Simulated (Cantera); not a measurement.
Metals in furnace atmospheres: Al + NH3 + CO

Charge: 1 mol Al, 5.6 mol NH3, 0.68 mol CO, at 1450 K and 1.10 mbar.

Method: chemical equilibrium by Gibbs-energy minimisation in Cantera with the NASA 1993 tables (ideal gas, pure condensed phases). Candidate condensed phases: Al, AlN, Al2O3, C, C6H6, C7H8, C8H18, H2O; 148 gas species. Mutual solubility and eutectic melting of coexisting phases are not modelled. Rates play no part.

The x(H2) is 0.738, the x(N2) is 0.202 and the x(CO) is 0.0597. The x(H) comes out as 0.000245, the x(HCN) comes out as 4.03e-5 and the n(AlN(s)) is 1.000 mol. The n(Al2O3(s)) is 0.000153 mol. The gas amount is 11.38 mol, the log10 activity of C(graphite) (absent) is -0.85 and the log10 activity of Al(l) (absent) is -3.90.
